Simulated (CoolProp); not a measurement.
A single-stage vapour-compression cycle with the fluid: evaporating at 249.15 K (dew point), condensing at 297.15 K (bubble point), superheat 5 K, subcooling 5 K, compressor efficiency 0.85, no pressure losses. The same conditions are run with several fluids, on thermodynamics alone (safety and materials aside).

The numbers come from the reference Helmholtz-energy equation of state of each fluid (C3F8 (R218): Lemmon 2006; R143a: Lemmon and Jacobsen 2000; hydrogen chloride: Thol 2018; R410A: Lemmon 2003; R1234yf: Lemmon 2022; isopentane: Lemmon 2006) in CoolProp. Blends and air are pseudo-pure fits.

```csv
fluid,cooling COP,pressure ratio,discharge temperature (K),refrigerating effect (kJ/kg),volumetric capacity (kJ/m³)
C3F8 (R218),3.10,4.84,297.1,58.2,972
R143a,3.52,4.53,315.9,150,1770
hydrogen chloride,3.20,3.55,375.4,281,7430
R410A,3.54,4.71,334.0,187,2420
R1234yf,3.58,5.18,305.2,126,918
isopentane,3.83,8.15,305.7,295,110
```

The compression ends wet for: C3F8 (R218).
